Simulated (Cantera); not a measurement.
A perfectly stirred reactor is fed with 4.46 % C2H6, 0.608 % O2, 94.9 % N2, equivalence ratio 26, at 10.0 bar; it is held at 925 K, and followed from long to short residence time.

Detailed kinetics in Cantera: GRI-Mech 3.0 (53 species, 325 reactions). GRI-Mech 3.0 stops at C3 and has no aromatics, soot or wall deposition, so with more carbon than oxygen in the feed, carbon stays in small species such as C2H2 where larger ones or solid carbon would form.

x: mole fraction; the columns are a selection and need not sum to one.

| τ (s) | x C2H6 | x O2 | x CH3 | x CH2O | x CO | x C2H4 |
|---|---|---|---|---|---|---|
| 1.4 | 0.0275 | 9.13e-5 | 9.07e-8 | ___ | 0.00225 | 0.0133 |
| 0.85 | 0.0285 | 0.000120 | 1.13e-7 | ___ | 0.00225 | 0.0126 |
| 0.50 | 0.0296 | 0.000165 | 1.39e-7 | ___ | 0.00218 | 0.0118 |
| 0.29 | 0.0308 | 0.000237 | 1.61e-7 | 0.000344 | 0.00201 | 0.0110 |
| 0.17 | 0.0321 | 0.000367 | 1.61e-7 | 0.000357 | 0.00169 | 0.0103 |
| 0.099 | 0.0446 | 0.00607 | 1.72e-10 | ___ | 4.37e-10 | 1.56e-6 |
| 0.058 | 0.0446 | 0.00608 | 1.75e-10 | ___ | 7.24e-11 | 5.03e-7 |
| 0.034 | 0.0446 | 0.00608 | 1.78e-10 | ___ | 1.17e-11 | 1.88e-7 |
| 0.020 | 0.0446 | 0.00608 | 1.79e-10 | ___ | 1.93e-12 | 8.42e-8 |
| 0.012 | 0.0446 | 0.00608 | 1.80e-10 | 4.56e-10 | <1e-12 | 4.45e-8 |
| 0.0068 | 0.0446 | 0.00608 | 1.80e-10 | 1.66e-10 | <1e-12 | 2.38e-8 |

Problem. Fill in the missing entries.

Solution. 
- 1.4, x CH2O: 0.000197
- 0.85, x CH2O: 0.000244
- 0.50, x CH2O: 0.000297
- 0.099, x CH2O: 1.87e-8
- 0.058, x CH2O: 7.57e-9
- 0.034, x CH2O: 2.97e-9
- 0.020, x CH2O: 1.15e-9
